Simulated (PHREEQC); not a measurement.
Part of a PHREEQC output (ion-association model, phreeqc.dat) (species under 1e-09 mol/kgw left out):

```
Initial solution 1.

-----------------------------Solution composition------------------------------

	Elements           Molality       Moles

	F                 1.005e-01   1.005e-01
	N(-3)             4.900e-02   4.900e-02
	Si                4.100e-04   4.100e-04

----------------------------Description of solution----------------------------

                                       pH  =   3.639      Charge balance
                                       pe  =   4.000
    Specific Conductance (µS/cm,  92°C)  = 14849
                        Density (g/cm³)  =   0.96529
                               Volume (L)  =   1.03891
                        Activity of water  =   0.998
                 Ionic strength (mol/kgw)  =   4.968e-02
                       Mass of water (kg)  =   1.000e+00
                 Total alkalinity (eq/kg)  =  -5.146e-02
                       Temperature (°C)  =  92.00
                  Electrical balance (eq)  =   9.866e-18
 Percent error, 100*(Cat-|An|)/(Cat+|An|)  =   0.00
                               Iterations  =  11
                                  Total H  = 1.112583e+02
                                  Total O  = 5.550622e+01

----------------------------Distribution of species----------------------------

                                               Log       Log       Log    mole V
   Species          Molality    Activity  Molality  Activity     Gamma  cm³/mol

   H+              2.745e-04   2.295e-04    -3.561    -3.639    -0.078      0.00
   OH-             2.353e-09   1.854e-09    -8.628    -8.732    -0.104     -4.93
   H2O             5.551e+01   9.976e-01     1.744    -0.001     0.000     18.69
F             1.005e-01
   HF              4.238e-02   4.287e-02    -1.373    -1.368     0.005     14.05
   F-              4.128e-02   3.252e-02    -1.384    -1.488    -0.104     -3.08
   HF2-            7.169e-03   5.716e-03    -2.145    -2.243    -0.098     22.22
   SiF6-2          4.100e-04   1.709e-04    -3.387    -3.767    -0.380     42.35
N(-3)         4.900e-02
   NH4+            4.900e-02   3.802e-02    -1.310    -1.420    -0.110     17.80
   NH3             4.297e-06   4.346e-06    -5.367    -5.362     0.005     23.88
Si            4.100e-04
   SiF6-2          4.100e-04   1.709e-04    -3.387    -3.767    -0.380     42.35
   H4SiO4          5.181e-09   5.240e-09    -8.286    -8.281     0.005     49.03

------------------------------Saturation indices-------------------------------

  Phase               SI** log IAP   log K(365 K,   1 atm)

  Chalcedony       -5.36     -8.28   -2.92  SiO2
  H2(g)           -15.55    -18.67   -3.11  H2
  H2O(g)           -0.13     -0.00    0.13  H2O
  NH3(g)           -6.06     -5.36    0.70  NH3
  O2(g)           -34.28    -37.40   -3.11  O2
  Quartz           -5.10     -8.28   -3.17  SiO2
  SiO2(a)          -6.02     -8.28   -2.26  SiO2

**For a gas, SI = log10(fugacity). Fugacity = pressure * phi / 1 atm.
  For ideal gases, phi = 1.
```

Problem. What share of the F does its main species hold, and what mean charge does dissolved F carry?

Solution. HF holds 42 % of the F; over all its species the charge per F is -0.49.

No solid was allowed to form. Species that the database lacks are ignored. Away from 25 °C the constants follow the database's enthalpies or fits; those with neither stay at their 25 °C values. SiF6-2 is the database's only silicon fluoride. Rows of some solids may be left out of the saturation table. The pe isn't typed and stays at its default of 4, so the indices of metals, sulfur and redox gases mean little. The printed conductance leaves out ions that have no diffusion coefficient in the database. Solids whose constants lack an enthalpy keep their 25 °C log K in the table.
